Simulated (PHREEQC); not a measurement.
## Alkaline etch or developer

A solution holds 0.04 mol/kgw NH3, 2.5e-05 mol/kgw H4SiO4 and 0.004 mol/kgw K3PO4, at 25 °C. Closed to the air; pH follows from the charge balance.

The numbers come from PHREEQC with the ion-association model, phreeqc.dat.

Question: Give the saturation index SI = log(IAP/K) of SiO2(a) (SiO2), Quartz (SiO2), Chalcedony (SiO2), before anything precipitates. Which could form?

Answer: SiO2(a) -3.61; Quartz -2.34; Chalcedony -2.77. All of them are undersaturated. (pH 11.47.)

A positive SI says that a solid can form, not how fast.
